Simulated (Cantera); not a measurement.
A perfectly stirred reactor is fed with C2H6 : O2 : N2 = 1 : 6.14 : 23.1 (molar parts), at 5.00 bar; it is adiabatic with a 750 K inlet, and is followed from long to short residence time, starting on the burning branch (τ in s: 0.32, 0.11, 0.035, 0.011, 0.0038, 0.0012, 0.00041, 0.00013, 4.4e-05, 1.5e-05).

Cantera simulation using GRI-Mech 3.0 (53 species, 325 reactions); the numbers are that mechanism's predictions, not measurements.

Q: What does this change do: pressure from 5.00 bar to 0.260 bar?

A: 
```csv
quantity,before,after
"blow-out, bracketed by the residence times tried","burning at 44.0 µs, out at 15.0 µs","burning at 0.410 ms, out at 0.130 ms"
x(C2H6) at τ = 0.320 s,6.24e-8,3.49e-7
x(O2) at τ = 0.320 s,0.0852,0.0852
x(CH4) at τ = 0.320 s,3.73e-8,5.97e-8
x(CH3) at τ = 0.320 s,8.35e-8,4.17e-7
x(C2H) at τ = 0.320 s,2.40e-10,1.32e-9
x(C2H6) at τ = 1.20 ms,7.52e-6,3.16e-5
x(O2) at τ = 1.20 ms,0.0861,0.0893
x(CH4) at τ = 1.20 ms,1.02e-6,1.88e-6
x(CH3) at τ = 1.20 ms,5.17e-6,2.36e-5
x(C2H) at τ = 1.20 ms,2.15e-8,6.71e-9
```

Q: What does this change do: inlet temperature 750 to 450 K?

A: 
```csv
quantity,before,after
"blow-out, bracketed by the residence times tried","burning at 44.0 µs, out at 15.0 µs","burning at 0.410 ms, out at 0.130 ms"
x(C2H6) at τ = 0.320 s,6.24e-8,3.12e-7
x(O2) at τ = 0.320 s,0.0852,0.0858
x(CH4) at τ = 0.320 s,3.73e-8,9.96e-8
x(CH3) at τ = 0.320 s,8.35e-8,1.22e-7
x(C2H) at τ = 0.320 s,2.40e-10,2.37e-10
x(C2H6) at τ = 1.20 ms,7.52e-6,1.92e-5
x(O2) at τ = 1.20 ms,0.0861,0.0870
x(CH4) at τ = 1.20 ms,1.02e-6,1.80e-6
x(CH3) at τ = 1.20 ms,5.17e-6,6.65e-6
x(C2H) at τ = 1.20 ms,2.15e-8,9.18e-9
```

Q: What does this change do: C2H6 1 to 1.4 parts?

A: 
| quantity | before | after |
|---|---|---|
| blow-out, bracketed by the residence times tried | burning at 44.0 µs, out at 15.0 µs | burning at 15.0 µs, the shortest tried |
| x(C2H6) at τ = 0.320 s | 6.24e-8 | 1.20e-8 |
| x(O2) at τ = 0.320 s | 0.0852 | 0.0369 |
| x(CH4) at τ = 0.320 s | 3.73e-8 | 1.40e-8 |
| x(CH3) at τ = 0.320 s | 8.35e-8 | 4.94e-8 |
| x(C2H) at τ = 0.320 s | 2.40e-10 | 3.05e-10 |
| x(C2H6) at τ = 1.20 ms | 7.52e-6 | 2.69e-6 |
| x(O2) at τ = 1.20 ms | 0.0861 | 0.0412 |
| x(CH4) at τ = 1.20 ms | 1.02e-6 | 1.51e-6 |
| x(CH3) at τ = 1.20 ms | 5.17e-6 | 7.19e-6 |
| x(C2H) at τ = 1.20 ms | 2.15e-8 | 5.48e-8 |
